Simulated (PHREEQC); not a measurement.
0.47 mol of Pyrite (FeS2) reacts with 1 kg of water holding 22 mmol/kgw NaCl and 32 mmol/kgw CaCl2 at 25 °C by the database's rate law, with log area 1.6 (m² per mol), exponents 0.67, 0.5 (O2) and -0.11 (H+). Oxygen is held at 0.21 atm. The system is closed to CO2. Nothing may precipitate in this run.

Base run: PHREEQC, ion-association model, phreeqc.dat. Each further column changes one thing. The table gives pH.

```tsv
time (s)	base	surface area ten times larger
625000	2.61	1.94
1880000	2.29	1.65
3120000	2.14	…
4380000	2.04	1.45
6250000	1.94	…
7500000	1.89	…
8750000	1.85	1.30
1.00e7	1.81	…
```

Problem. Fill in the missing entries.

Solution. 
- 3120000, surface area ten times larger: 1.53
- 6250000, surface area ten times larger: 1.37
- 7500000, surface area ten times larger: 1.33
- 1.00e7, surface area ten times larger: 1.27

In at least one series the solution becomes supersaturated in solids that the run did not let form, among them Gypsum.
